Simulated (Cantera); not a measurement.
Standard-state values (1 bar) from the NASA 1993 polynomials, evaluated with Cantera. Values are per mole of reaction as written; species without (g) are pure solids or liquids, kept so even where they would boil at 1 bar.

Ca + NO₂(g) = CaO + NO(g)

```csv
T (K),ΔH° (kJ),ΔS° (J/K),ΔG° (kJ),log10 K
1650,-584.8,-35.9,-525.5,16.64
1675,-584.8,-36.0,-524.6,16.36
1700,-584.9,-36.0,-523.7,16.09
1725,-584.9,-36.0,-522.8,15.83
1750,?,?,?,?
1775,-585.0,-36.1,-521.0,15.33
1800,?,?,?,?
```

Question: Fill in the missing entries.

Answer: 
- 1750, ΔH° (kJ): -585.0
- 1750, ΔS° (J/K): -36.0
- 1750, ΔG° (kJ): -521.9
- 1750, log10 K: 15.58
- 1800, ΔH° (kJ): -585.0
- 1800, ΔS° (J/K): -36.1
- 1800, ΔG° (kJ): -520.1
- 1800, log10 K: 15.09
